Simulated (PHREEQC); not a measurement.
## Hard or scaling water (model solution)

Solution (10 °C): 0.019 mol/kgw SrCl2, 7.5e-06 mol/kgw CO2 and 0.0075 mol/kgw MgSO4. Closed to the air; pH follows from the charge balance.

The numbers come from PHREEQC with the ion-association model, wateq4f.dat.

No solid was allowed to form.

Question: Predict the pH.

Answer: pH 5.85.

Question: In which forms is Sr present?

Answer: Sr+2 89 %, SrSO4 11 % of the Sr.

Examples of supersaturated solids here: Celestite. Others may be too. Complexes and solids missing from the database can't appear. Away from 25 °C the constants follow the database's enthalpies or fits; those with neither stay at their 25 °C values.
